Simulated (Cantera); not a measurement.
A closed system holds: 1 mol SiC, 1.1 mol N2O, 12 mol N2, held at 101000 Pa.

These are equilibrium values from Cantera (NASA tables, ideal gas, pure condensed phases), not measurements of a reactor. Candidate condensed phases: C, Si, SiC, SiO2, Si2N2O, Si3N4; 34 gas species. Kinetics and transport are ignored.

Over these rows the condensed part is C(graphite) + Si2N2O(s). Partial pressures as log10 of bar:

```
T (K)  1000/T (1/K)  log p SiO  log p N2  log p CO
-----  ------------  ---------  --------  --------
1523         0.6566      -5.92     -0.01     -1.34
1573         0.6357      -5.47     -0.01     -1.34
1623         0.6161      -5.05     -0.01     -1.34
1673         0.5977      -4.65     -0.01     -1.34
1723         0.5804          ?     -0.01     -1.34
1773         0.5640      -3.93     -0.01     -1.34
```

Task: Fit log p(SiO) = a + b·(1000/T) to the five rows, give the apparent enthalpy, and predict the row at 1723 K.

Result: Means: 1000/T = 0.6140, log p = -5.004. Sxy = -0.108701, Sxx = 0.0050557, so b = -21.50 and a = -5.004 − (-21.50)×0.6140 = 8.20.
Apparent enthalpy: −19.145 × (-21.50) = 412 kJ/mol. With the condensed phases at unit activity, 1/2 Si2N2O(s) + 1/2 CO(g) = SiO(g) + 1/2 C(graphite) + 1/2 N2(g) links this pressure to the main gases: over the six rows their terms move log p by +0.00 in all, so the slope is close to that reaction's ΔH°. The five rows lie within 0.01 of the line.
Prediction at 1723 K: 8.20 + (-21.50)×0.5804 = -4.28. The computed value is -4.28, 0.00 from the line.
